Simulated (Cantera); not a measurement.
Feed: 1 mol Ti(NMe2)4, 4.7 mol NH3, 5.8 mol H2, equilibrated at 1802 °C and 20.0 Pa.

Equilibrium computed with Cantera from the NASA thermochemical tables; the gas is ideal and each condensed phase is pure. Candidate condensed phases: C, C6H6, C7H8, C8H18, Ti, TiC, TiN; 93 gas species. The feed counts by its element totals alone. TiC: taken at fixed stoichiometry. Rates play no part.

Base state: H2 0.701, H 0.158, N2 0.134, HCN 0.00601, C2H2 (acetylene) 0.000870, HNC 0.000389, CN 3.75e-5, Ti 1.54e-5 (mole fractions); condensed: C(graphite) + TiC(s).

Q: What changes in the equilibrium state with this change: temperature from 1802 °C to 1300 °C?

A: 
```
species             before    after
----------------  --------  -------
H2                   0.701    0.848
N2                   0.134    0.148
H                    0.158  0.00265
Ti                 1.54e-5    <1e-9
CN                 3.75e-5  1.26e-8
C2H2 (acetylene)  0.000870  1.75e-5
HNC               0.000389  1.30e-5
C(graphite), mol      6.74     6.98
TiC(s), mol          1.000     1.00
```

Q: What changes in the equilibrium state with this change: Ti(NMe2)4 replaced by Ti(OiPr)4?

A: 
```json
[
 {"species": "H2", "before": "0.701", "after": "0.667"},
 {"species": "H", "before": "0.158", "after": "0.154"},
 {"species": "CO", "before": "0", "after": "0.111"},
 {"species": "N2", "before": "0.134", "after": "0.0632"},
 {"species": "Ti", "before": "1.54e-5", "after": "1.54e-5"},
 {"species": "HNC", "before": "0.000389", "after": "0.000261"},
 {"species": "HCN", "before": "0.00601", "after": "0.00402"},
 {"species": "CN", "before": "3.75e-5", "after": "2.58e-5"},
 {"species": "C2H2 (acetylene)", "before": "0.000870", "after": "0.000827"},
 {"species": "C(graphite), mol", "before": "6.74", "after": "6.79"},
 {"species": "TiC(s), mol", "before": "1.000", "after": "0.999"}
]
```
Further candidate phases: H2O, TiO, TiO2, Ti2O3, Ti3O5, Ti4O7.
